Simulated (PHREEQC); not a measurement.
Part of a PHREEQC output (ion-association model, wateq4f.dat) (species under 1e-09 mol/kgw left out):

```
Initial solution 1.

-----------------------------Solution composition------------------------------

	Elements           Molality       Moles

	K                 5.560e-02   5.560e-02
	P                 1.700e-02   1.700e-02
	Si                2.300e-03   2.300e-03
	Tma               2.400e-01   2.400e-01

----------------------------Description of solution----------------------------

                                       pH  =  13.206      Charge balance
                                       pe  =   4.000
                        Activity of water  =   0.991
                 Ionic strength (mol/kgw)  =   3.475e-01
                       Mass of water (kg)  =   1.000e+00
                 Total alkalinity (eq/kg)  =   2.786e-01
                       Temperature (°C)  =  25.00
                  Electrical balance (eq)  =   3.608e-16
 Percent error, 100*(Cat-|An|)/(Cat+|An|)  =   0.00
                               Iterations  =  12
                                  Total H  = 1.112590e+02
                                  Total O  = 5.582442e+01

----------------------------Distribution of species----------------------------

                                               Log       Log       Log    mole V
   Species          Molality    Activity  Molality  Activity     Gamma  cm³/mol

   OH-             2.410e-01   1.595e-01    -0.618    -0.797    -0.179     (0)
   H2O             5.551e+01   9.905e-01     1.744    -0.004     0.000     18.07
K             5.560e-02
   K+              5.559e-02   3.724e-02    -1.255    -1.429    -0.174     (0)
   KHPO4-          9.834e-06   7.011e-06    -5.007    -5.154    -0.147     (0)
P             1.700e-02
   PO4-3           1.660e-02   7.002e-04    -1.780    -3.155    -1.375     (0)
   HPO4-2          3.942e-04   9.655e-05    -3.404    -4.015    -0.611     (0)
   KHPO4-          9.834e-06   7.011e-06    -5.007    -5.154    -0.147     (0)
Si            2.300e-03
   H2SiO4-2        1.705e-03   4.405e-04    -2.768    -3.356    -0.588     (0)
   H3SiO4-         5.946e-04   4.025e-04    -3.226    -3.395    -0.169     (0)
   H4SiO4          1.566e-07   1.697e-07    -6.805    -6.770     0.035     (0)
Tma           2.400e-01
   Tma+            2.400e-01   1.625e-01    -0.620    -0.789    -0.169     (0)

------------------------------Saturation indices-------------------------------

  Phase               SI** log IAP   log K(298 K,   1 atm)

  Chalcedony       -3.21     -6.76   -3.55  SiO2
  Cristobalite     -3.18     -6.76   -3.59  SiO2
  H2(g)           -34.41    -37.56   -3.15  H2
  H2O(g)           -1.51     -0.00    1.51  H2O
  O2(g)           -14.37    -17.26   -2.89  O2
  Quartz           -2.78     -6.76   -3.98  SiO2
  Silicagel        -3.74     -6.76   -3.02  SiO2
  SiO2(a)          -4.05     -6.76   -2.71  SiO2

**For a gas, SI = log10(fugacity). Fugacity = pressure * phi / 1 atm.
  For ideal gases, phi = 1.
```

**Question.** What share of the Si does its main species hold, and what mean charge does dissolved Si carry?

**Answer.** H2SiO4-2 holds 74 % of the Si; over all its species the charge per Si is -1.74.

Precipitation was switched off in this run. (CH3)4N+ isn't in the database: it is added as a free cation with an ion size of 4 Å. H3PO4, which wateq4f.dat lacks, is added to it with the constant of phreeqc.dat. Rows of some solids may be left out of the saturation table. The pe isn't typed and stays at its default of 4, so the indices of metals, sulfur and redox gases mean little.
